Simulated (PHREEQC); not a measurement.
PHREEQC input (ion-association model, wateq4f.dat):

```
SOLUTION 1
  temp 25
  units mg/L
  pH 3.74
  pe 8.2
  Na 95.9 charge
  K 1.04
  Ca 216
  Mg 30
  Cl 155
  S(6) 633 as SO4
  Cu(2) 14.8
  Zn 1.18
  Li 0.401
END
```

Output (species under 1e-12 mol/kgw left out):

```
Initial solution 1.

-----------------------------Solution composition------------------------------

	Elements           Molality       Moles

	Ca                5.395e-03   5.395e-03
	Cl                4.377e-03   4.377e-03
	Cu(2)             2.332e-04   2.332e-04
	K                 2.663e-05   2.663e-05
	Li                5.786e-05   5.786e-05
	Mg                1.235e-03   1.235e-03
	Na                3.459e-03   3.459e-03  Charge balance
	S(6)              6.597e-03   6.597e-03
	Zn                1.807e-05   1.807e-05

----------------------------Description of solution----------------------------

                                       pH  =   3.740
                                       pe  =   8.200
                        Activity of water  =   1.000
                 Ionic strength (mol/kgw)  =   2.428e-02
                       Mass of water (kg)  =   1.000e+00
                 Total alkalinity (eq/kg)  =  -2.633e-04
                       Temperature (°C)  =  25.00
                  Electrical balance (eq)  =   2.713e-16
 Percent error, 100*(Cat-|An|)/(Cat+|An|)  =   0.00
                               Iterations  =   9
                                  Total H  = 1.110127e+02
                                  Total O  = 5.553260e+01

----------------------------Distribution of species----------------------------

                                               Log       Log       Log    mole V
   Species          Molality    Activity  Molality  Activity     Gamma  cm³/mol

   H+              2.063e-04   1.820e-04    -3.686    -3.740    -0.054      0.00
   OH-             6.423e-11   5.499e-11   -10.192   -10.260    -0.067     (0)
   H2O             5.551e+01   9.997e-01     1.744    -0.000     0.000     18.07
Ca            5.395e-03
   Ca+2            4.142e-03   2.334e-03    -2.383    -2.632    -0.249     (0)
   CaSO4           1.252e-03   1.259e-03    -2.902    -2.900     0.002     (0)
   CaHSO4+         1.559e-06   1.342e-06    -5.807    -5.872    -0.065     (0)
   CaOH+           2.448e-12   2.128e-12   -11.611   -11.672    -0.061     (0)
Cl            4.377e-03
   Cl-             4.376e-03   3.750e-03    -2.359    -2.426    -0.067     (0)
   CuCl+           1.185e-06   1.018e-06    -5.926    -5.992    -0.066     (0)
   ZnCl+           8.781e-08   7.543e-08    -7.056    -7.122    -0.066     (0)
   CuCl2           2.039e-09   2.050e-09    -8.691    -8.688     0.002     (0)
   ZnCl2           2.945e-10   2.962e-10    -9.531    -9.528     0.002     (0)
   ZnOHCl          5.070e-12   5.098e-12   -11.295   -11.293     0.002     (0)
   ZnCl3-          1.451e-12   1.246e-12   -11.838   -11.904    -0.066     (0)
Cu(2)         2.332e-04
   Cu+2            1.766e-04   1.009e-04    -3.753    -3.996    -0.243     (0)
   CuSO4           5.538e-05   5.569e-05    -4.257    -4.254     0.002     (0)
   CuCl+           1.185e-06   1.018e-06    -5.926    -5.992    -0.066     (0)
   CuOH+           6.451e-09   5.542e-09    -8.190    -8.256    -0.066     (0)
   CuCl2           2.039e-09   2.050e-09    -8.691    -8.688     0.002     (0)
   Cu(OH)2         6.325e-11   6.361e-11   -10.199   -10.196     0.002     (0)
   Cu2(OH)2+2      2.446e-11   1.344e-11   -10.611   -10.872    -0.260     (0)
K             2.663e-05
   K+              2.614e-05   2.240e-05    -4.583    -4.650    -0.067     (0)
   KSO4-           4.911e-07   4.255e-07    -6.309    -6.371    -0.062     (0)
Li            5.786e-05
   Li+             5.718e-05   4.971e-05    -4.243    -4.304    -0.061     (0)
   LiSO4-          6.787e-07   5.866e-07    -6.168    -6.232    -0.063     (0)
Mg            1.235e-03
   Mg+2            9.084e-04   5.189e-04    -3.042    -3.285    -0.243     (0)
   MgSO4           3.270e-04   3.289e-04    -3.485    -3.483     0.002     (0)
   MgOH+           1.187e-11   1.035e-11   -10.925   -10.985    -0.060     (0)
Na            3.459e-03
   Na+             3.413e-03   2.944e-03    -2.467    -2.531    -0.064     (0)
   NaSO4-          4.605e-05   3.990e-05    -4.337    -4.399    -0.062     (0)
S(6)          6.597e-03
   SO4-2           4.853e-03   2.704e-03    -2.314    -2.568    -0.254     (0)
   CaSO4           1.252e-03   1.259e-03    -2.902    -2.900     0.002     (0)
   MgSO4           3.270e-04   3.289e-04    -3.485    -3.483     0.002     (0)
   HSO4-           5.550e-05   4.783e-05    -4.256    -4.320    -0.065     (0)
   CuSO4           5.538e-05   5.569e-05    -4.257    -4.254     0.002     (0)
   NaSO4-          4.605e-05   3.990e-05    -4.337    -4.399    -0.062     (0)
   ZnSO4           4.710e-06   4.737e-06    -5.327    -5.325     0.002     (0)
   CaHSO4+         1.559e-06   1.342e-06    -5.807    -5.872    -0.065     (0)
   LiSO4-          6.787e-07   5.866e-07    -6.168    -6.232    -0.063     (0)
   KSO4-           4.911e-07   4.255e-07    -6.309    -6.371    -0.062     (0)
   Zn(SO4)2-2      1.895e-07   1.041e-07    -6.722    -6.983    -0.260     (0)
Zn            1.807e-05
   Zn+2            1.308e-05   7.474e-06    -4.883    -5.126    -0.243     (0)
   ZnSO4           4.710e-06   4.737e-06    -5.327    -5.325     0.002     (0)
   Zn(SO4)2-2      1.895e-07   1.041e-07    -6.722    -6.983    -0.260     (0)
   ZnCl+           8.781e-08   7.543e-08    -7.056    -7.122    -0.066     (0)
   ZnCl2           2.945e-10   2.962e-10    -9.531    -9.528     0.002     (0)
   ZnOH+           5.229e-11   4.502e-11   -10.282   -10.347    -0.065     (0)
   ZnOHCl          5.070e-12   5.098e-12   -11.295   -11.293     0.002     (0)
   ZnCl3-          1.451e-12   1.246e-12   -11.838   -11.904    -0.066     (0)

------------------------------Saturation indices-------------------------------

  Phase               SI** log IAP   log K(298 K,   1 atm)

  Antlerite        -7.89      0.40    8.29  Cu3(OH)4SO4
  Atacamite        -6.54      0.80    7.34  Cu2(OH)3Cl
  Bianchite        -5.93     -7.70   -1.76  ZnSO4:6H2O
  Brochantite     -11.45      3.89   15.34  Cu4(OH)6SO4
  Brucite         -12.65      4.19   16.84  Mg(OH)2
  Chalcanthite     -3.92     -6.56   -2.64  CuSO4:5H2O
  Cu(OH)2          -5.16      3.48    8.64  Cu(OH)2
  CuOCuSO4        -14.61     -3.08   11.53  CuO:CuSO4
  CuSO4            -9.57     -6.56    3.01  CuSO4
  Epsomite         -3.71     -5.85   -2.14  MgSO4:7H2O
  Goslarite        -5.74     -7.70   -1.96  ZnSO4:7H2O
  Gypsum           -0.62     -5.20   -4.58  CaSO4:2H2O
  H2(g)           -23.88    -27.03   -3.15  H2
  H2O(g)           -1.51     -0.00    1.51  H2O
  Halite           -6.54     -4.96    1.58  NaCl
  Langite         -12.90      3.89   16.79  Cu4(OH)6SO4:H2O
  Melanothallite  -12.58     -8.85    3.73  CuCl2
  Mirabilite       -6.52     -7.63   -1.11  Na2SO4:10H2O
  O2(g)           -35.43    -38.32   -2.89  O2
  Portlandite     -17.95      4.85   22.80  Ca(OH)2
  Tenorite         -4.14      3.48    7.62  CuO
  Thenardite       -7.45     -7.63   -0.18  Na2SO4
  Zincite(c)       -8.79      2.35   11.14  ZnO
  Zincosite       -10.70     -7.69    3.01  ZnSO4
  Zn(OH)2-a       -10.10      2.35   12.45  Zn(OH)2
  Zn(OH)2-b        -9.40      2.35   11.75  Zn(OH)2
  Zn(OH)2-c        -9.85      2.35   12.20  Zn(OH)2
  Zn(OH)2-e        -9.15      2.35   11.50  Zn(OH)2
  Zn(OH)2-g        -9.36      2.35   11.71  Zn(OH)2
  Zn2(OH)2SO4     -12.84     -5.34    7.50  Zn2(OH)2SO4
  Zn2(OH)3Cl      -16.66     -1.46   15.20  Zn2(OH)3Cl
  Zn3O(SO4)2      -32.06    -13.04   19.02  ZnO:2ZnSO4
  Zn4(OH)6SO4     -29.03     -0.63   28.40  Zn4(OH)6SO4
  Zn5(OH)8Cl2     -39.07     -0.57   38.50  Zn5(OH)8Cl2
  ZnCl2           -17.01     -9.98    7.03  ZnCl2
  ZnMetal         -47.28    -21.53   25.76  Zn
  ZnO(a)           -8.96      2.35   11.31  ZnO
  ZnSO4:H2O        -7.12     -7.69   -0.57  ZnSO4:H2O

**For a gas, SI = log10(fugacity). Fugacity = pressure * phi / 1 atm.
  For ideal gases, phi = 1.
```

This is a speciation only: nothing precipitates in the calculation. Rows of some solids may be left out of the saturation table.
